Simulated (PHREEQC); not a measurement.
0.2 mol of Quartz (SiO2) reacts with 1 kg of water at 40 °C by the database's rate law, with 0.97 m² per mol, salt factor 1. Oxygen alone is held at its pressure in air (log pO2 = -0.68). The system is closed to CO2. No other solid was allowed to form.

The numbers come from PHREEQC with the ion-association model, phreeqc.dat.

Question: Predict SI of Quartz at time (s) = 4420000, 1.11e7, 1.11e8.

Answer: 
```
time (s)  SI of Quartz
--------  ------------
4420000          -3.23
1.11e7           -2.83
1.11e8           -1.84
```

Away from 25 °C the constants follow the database's enthalpies or fits; those with neither stay at their 25 °C values.
